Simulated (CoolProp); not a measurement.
A single-stage vapour-compression cycle with R1234ze(Z): evaporating at 323.15 K (dew point), condensing at 379.15 K (bubble point), superheat 5 K, subcooling 5 K, compressor efficiency 0.6, no pressure losses. Each further row changes one setting.

Model: reference Helmholtz-energy equation of state, Akasaka 2019, in CoolProp.

```json
[
 {"case": "as stated", "cooling COP": "2.55", "pressure ratio": "3.92", "discharge temperature (K)": "395.6", "refrigerating effect (kJ/kg)": "120", "volumetric capacity (kJ/m³)": "2220"},
 {"case": "evaporating temperature 328.15 K", "cooling COP": "2.92", "pressure ratio": "3.40", "discharge temperature (K)": "394.3", "refrigerating effect (kJ/kg)": "123", "volumetric capacity (kJ/m³)": "2620"},
 {"case": "condensing temperature 374.15 K", "cooling COP": "2.93", "pressure ratio": "3.53", "discharge temperature (K)": "390.1", "refrigerating effect (kJ/kg)": "128", "volumetric capacity (kJ/m³)": "2360"},
 {"case": "subcooling 10 K", "cooling COP": "2.72", "pressure ratio": "3.92", "discharge temperature (K)": "395.6", "refrigerating effect (kJ/kg)": "128", "volumetric capacity (kJ/m³)": "2370"},
 {"case": "superheat 15 K", "cooling COP": "2.61", "pressure ratio": "3.92", "discharge temperature (K)": "405.6", "refrigerating effect (kJ/kg)": "130", "volumetric capacity (kJ/m³)": "2300"},
 {"case": "compressor efficiency 0.5", "cooling COP": "2.12", "pressure ratio": "3.92", "discharge temperature (K)": "403.1", "refrigerating effect (kJ/kg)": "120", "volumetric capacity (kJ/m³)": "2220"}
]
```
